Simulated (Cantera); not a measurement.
A Cantera script and what it prints.

```python
import numpy as np
import cantera as ct

gas_names = """
    C CCL CCL2 CCL3 CCL4 CH CHCL CHCL3 CH2 CH2CL2 CH3 CH3CL CH4 C2 C2CL2 C2CL4 C2CL6 C2H C2HCL
    C2H2,acetylene C2H2,vinylidene C2H3,vinyl C2H4 C2H5 C2H6 C3 C3H3,propargyl C3H4,allene C3H4,propyne
    C3H4,cyclo- C3H5,allyl C3H6,propylene C3H6,cyclo- C3H7,n-propyl C3H7,i-propyl C3H8 C4 C4H2
    C4H4,1,3-cyclo- C4H6,butadiene C4H6,2-butyne C4H6,cyclo- C4H8,1-butene C4H8,cis2-buten
    C4H8,tr2-butene C4H8,isobutene C4H8,cyclo- C4H9,n-butyl C4H9,i-butyl C4H9,s-butyl C4H9,t-butyl
    C4H10,isobutane C4H10,n-butane C5 C5H6,1,3cyclo- C5H8,cyclo- C5H10,1-pentene C5H10,cyclo-
    C5H11,pentyl C5H11,t-pentyl C5H12,n-pentane C5H12,i-pentane CH3C(CH3)2CH3 C6H2 C6H5,phenyl C6H6
    C6H10,cyclo- C6H12,1-hexene C6H12,cyclo- C6H13,n-hexyl C7H7,benzyl C7H8 C7H14,1-heptene
    C7H15,n-heptyl C7H16,n-heptane C8H8,styrene C8H10,ethylbenz C8H16,1-octene C8H17,n-octyl
    C8H18,isooctane C8H18,n-octane C9H19,n-nonyl C10H8,naphthale C10H21,n-decyl C12H9,o-bipheny
    C12H10,bipheny CL CL2 H HCL H2 Si SiC SiC2 SiC4H12 SiCL SiCL2 SiCL3 SiCL4 SiH SiHCL3 SiH2 SiH2CL2
    SiH3 SiH3CL SiH4 Si2 Si2C Si3
""".split()
cond_names = """
    C(gr) C6H6(L) C7H8(L) C8H18(L),n-octa Si(cr) Si(L) SiC(b)
""".split()


def load(file, names, dense=False):
    # The tables refer to 1 bar. Condensed volumes are neglected.
    table = {s.name: s for s in ct.Species.list_from_file(file)}
    out = []
    for n in names:
        d = dict(table[n].input_data)
        d["thermo"] = dict(d["thermo"], **{"reference-pressure": 1e5})
        if dense:
            d["equation-of-state"] = {"model": "constant-volume", "density": "1e6 g/cm^3"}
        out.append(ct.Species.from_dict(d))
    return out


gas = ct.Solution(thermo="ideal-gas", species=load("nasa_gas.yaml", gas_names))
cond = {s.name: ct.Solution(thermo="fixed-stoichiometry", species=[s], name=s.name)
        for s in load("nasa_condensed.yaml", cond_names, dense=True)}
atoms = {
    'SiH2Cl2': {'Si': 1, 'H': 2, 'CL': 2},
    'C2H4': {'C': 2, 'H': 4},
    'H2': {'H': 2},
    'C3H8': {'C': 3, 'H': 8},
}
top_T = {'C(gr)': 4500, 'SiC(b)': 3050}  # K; cautious upper limits of use, not melting points


def equilibrate(T, P, feed):
    n = {}
    for name, mol in feed.items():
        for a, k in atoms[name].items():
            n[a] = n.get(a, 0.0) + k * mol
    gas.TPX = T, P, n
    mass = sum(n.values()) * gas.mean_molecular_weight
    gas.equilibrate("TP")
    valid = [c for c in cond.values() if c.min_temp <= T <= top_T.get(c.name, c.max_temp)]
    mix = ct.Mixture([(gas, mass / gas.mean_molecular_weight)] + [(c, 0.0) for c in valid])
    mix.T, mix.P = T, P
    mix.equilibrate("TP", solver="vcs", rtol=1e-11, max_steps=5000)
    return mix


results = []
feed = {'SiH2Cl2': 1, 'C2H4': 0.16, 'H2': 370, 'C3H8': 0.033}  # mol
P = 48000  # Pa
for T in [1523, 1623, 1723, 1823, 1923, 2023, 2123, 2223]:
    mix = equilibrate(T, P, feed)
    results.append((T, P, feed, dict(zip(mix.species_names, mix.species_moles))))

top = {s: max(r[3][s] / sum(r[3][g] for g in gas_names) for r in results) for s in gas_names}
cols = sorted((s for s in top if top[s] > 1e-06), key=lambda s: -top[s])[:8]
seen = [c for c in cond_names if any(r[3].get(c, 0) > 1e-12 for r in results)]
print("log10 of partial pressures in bar; condensed amounts in mol")
print(f"{'T/K':>10s}" + "".join(f"{s[:9]:>10s}" for s in cols + seen))
for T, P, feed, n in results:
    ng = sum(n[g] for g in gas_names)
    print(f"{T:10.4g}" + "".join(f"{np.log10(max(n[s] / ng * P / 1e5, 1e-99)):10.3f}" for s in cols)
          + "".join(f"{n.get(c, 0):10.4g}" for c in seen))
```

It prints:

```
log10 of partial pressures in bar; condensed amounts in mol
       T/K        H2         H       HCL        Si      SiH2       SiH     SiCL2      Si2C    Si(cr)     Si(L)    SiC(b)
      1523    -0.321    -4.797    -2.604    -7.744    -6.019    -7.439    -4.372   -10.484     0.549         0    0.4158
      1623    -0.321    -4.321    -2.605    -6.806    -5.510    -6.664    -4.345    -9.237    0.5451         0     0.416
      1723    -0.321    -3.900    -2.605    -6.007    -5.091    -6.010    -4.349    -8.167         0    0.5403     0.416
      1823    -0.321    -3.524    -2.603    -5.355    -4.776    -5.486    -4.408    -7.276         0    0.5336    0.4154
      1923    -0.322    -3.187    -2.602    -4.770    -4.494    -5.018    -4.462    -6.480         0    0.5101    0.4143
      2023    -0.322    -2.883    -2.602    -4.245    -4.240    -4.598    -4.514    -5.765         0    0.4481    0.4109
      2123    -0.324    -2.607    -2.603    -3.770    -4.012    -4.218    -4.562    -5.120         0    0.2991    0.3992
      2223    -0.326    -2.356    -2.605    -3.363    -3.830    -3.899    -4.634    -4.561         0         0    0.3583
```

Equilibrium computed with Cantera from the NASA thermochemical tables; the gas is ideal and each condensed phase is pure. Mutual solubility and eutectic melting of coexisting phases are not modelled. The tables' values for SiCl are old estimates; treat these amounts as uncertain. Gases not in the tables: Si2H6 and higher silanes.
